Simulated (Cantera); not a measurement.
Feed: 1 mol FeS, a varied amount of H2, 1.2 mol N2, at 1000 Pa.

Points: T (K) = 1000, 1100, 1200, 1300, 1400, 1500, 1600, 1700, 1800, 1900, 2000, 2100; n(H2) (mol) = 83, 110, 130, 170, 220, 270, 350, 440.

Cantera's Mixture.equilibrate('TP', solver="vcs", rtol=1e-11, max_steps=5000) on the NASA tables stopped like this:

```
ERROR: FAILURE its = 5001!

*******************************************************************************
CanteraError thrown by MultiPhase::equilibrate:
VCS solver failed. Return code: -1
*******************************************************************************
```

### Question
What got this run through?

### Answer
Several could match; the one computed here: The failure is numerical, not chemical. The same input converged with solver="gibbs", rtol=1e-10, max_steps=50000, and the result passed a check of the equilibrium conditions:
```
   1000         83  Fe(a) + FeS(c)
   1000        110  Fe(a) + FeS(c)
   1000        130  Fe(a) + FeS(c)
   1000        170  Fe(a) + FeS(c)
   1000        220  Fe(a) + FeS(c)
   1000        270  Fe(a) + FeS(c)
   1000        350  Fe(a) + FeS(c)
   1000        440  Fe(a) + FeS(c)
   1100         83  Fe(a) + FeS(c)
   1100        110  Fe(a) + FeS(c)
   1100        130  Fe(a) + FeS(c)
   1100        170  Fe(a) + FeS(c)
   1100        220  Fe(a) + FeS(c)
   1100        270  Fe(a) + FeS(c)
   1100        350  Fe(a) + FeS(c)
   1100        440  Fe(a)
   1200         83  Fe(c) + FeS(c)
   1200        110  Fe(c) + FeS(c)
   1200        130  Fe(c) + FeS(c)
   1200        170  Fe(c) + FeS(c)
   1200        220  Fe(c) + FeS(c)
   1200        270  Fe(c)
   1200        350  Fe(c)
   1200        440  Fe(c)
   1300         83  Fe(c) + FeS(c)
   1300        110  Fe(c) + FeS(c)
   1300        130  Fe(c) + FeS(c)
   1300        170  Fe(c)
   1300        220  Fe(c)
   1300        270  Fe(c)
   1300        350  Fe(c)
   1300        440  Fe(c)
   1400         83  Fe(c) + FeS(c)
   1400        110  Fe(c)
   1400        130  Fe(c)
   1400        170  Fe(c)
   1400        220  Fe(c)
   1400        270  Fe(c)
   1400        350  Fe(c)
   1400        440  Fe(c)
   1500         83  Fe(c)
   1500        110  Fe(c)
   1500        130  Fe(c)
   1500        170  Fe(c)
   1500        220  Fe(c)
   1500        270  Fe(c)
   1500        350  Fe(c)
   1500        440  Fe(c)
   1600         83  Fe(c)
   1600        110  Fe(c)
   1600        130  Fe(c)
   1600        170  Fe(c)
   1600        220  Fe(c)
   1600        270  Fe(c)
   1600        350  Fe(c)
   1600        440  Fe(c)
   1700         83  Fe(d)
   1700        110  Fe(d)
   1700        130  Fe(d)
   1700        170  Fe(d)
   1700        220  Fe(d)
   1700        270  Fe(d)
   1700        350  Fe(d)
   1700        440  Fe(d)
   1800         83  Fe(d)
   1800        110  Fe(d)
   1800        130  Fe(d)
   1800        170  Fe(d)
   1800        220  Fe(d)
   1800        270  Fe(d)
   1800        350  gas only
   1800        440  gas only
   1900         83  Fe(L)
   1900        110  gas only
   1900        130  gas only
   1900        170  gas only
   1900        220  gas only
   1900        270  gas only
   1900        350  gas only
   1900        440  gas only
   2000         83  gas only
   2000        110  gas only
   2000        130  gas only
   2000        170  gas only
   2000        220  gas only
   2000        270  gas only
   2000        350  gas only
   2000        440  gas only
   2100         83  gas only
   2100        110  gas only
   2100        130  gas only
   2100        170  gas only
   2100        220  gas only
   2100        270  gas only
   2100        350  gas only
   2100        440  gas only
```

The gas is ideal and each condensed phase is pure. Metal and sulfide melt together well below either melting point, which pure phases cannot show. Mutual solubility and eutectic melting of coexisting phases are not modelled. FeS: taken at fixed stoichiometry.
